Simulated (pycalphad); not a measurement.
All values are pycalphad results on the COST 507 light-alloy database (1999) (1 atm), not direct measurements. No gas phase is included, though pure Al would boil below 2777 °C. The database dates from 1999; later assessments differ in places, in temperatures and in the compounds included.

How does the equilibrium phase assembly of Al-12.91Si-15.66C (at.%) change on cooling from 2777 °C to 227 °C?


```json
[
 {"T (°C)": "2128.8", "phases above": "liquid", "phases below": "graphite + liquid"},
 {"T (°C)": "2094.7", "phases above": "graphite + liquid", "phases below": "AL4C3 + graphite + liquid"},
 {"T (°C)": "2093.0", "phases above": "AL4C3 + graphite + liquid", "phases below": "AL4C3 + liquid"},
 {"T (°C)": "1861.8", "phases above": "AL4C3 + liquid", "phases below": "AL4C3 + AL8SIC7 + liquid"},
 {"T (°C)": "1675.3", "phases above": "AL4C3 + AL8SIC7 + liquid", "phases below": "AL8SIC7 + liquid"},
 {"T (°C)": "1371.3", "phases above": "AL8SIC7 + liquid", "phases below": "AL4SIC4 + AL8SIC7 + liquid"},
 {"T (°C)": "1143.8", "phases above": "AL4SIC4 + AL8SIC7 + liquid", "phases below": "AL4SIC4 + liquid"},
 {"T (°C)": "606.5", "phases above": "AL4SIC4 + liquid", "phases below": "AL4SIC4 + diamond (Si) + liquid"},
 {"T (°C)": "577.0", "phases above": "AL4SIC4 + diamond (Si) + liquid", "phases below": "AL4SIC4 + diamond (Si) + fcc"},
 {"T (°C)": "425 ± 1", "phases above": "AL4SIC4 + diamond (Si) + fcc", "phases below": "AL8SIC7 + diamond (Si) + fcc"}
]
```
Changes were sought between steps of 50 K, so a narrower field can be missed.

Database names, with the compositions (at.%) that they take in these runs: AL4C3: Al 55 C 43 Si 1; AL8SIC7: Al 50 C 44 Si 6; AL4SIC4: Al 44 C 44 Si 11.
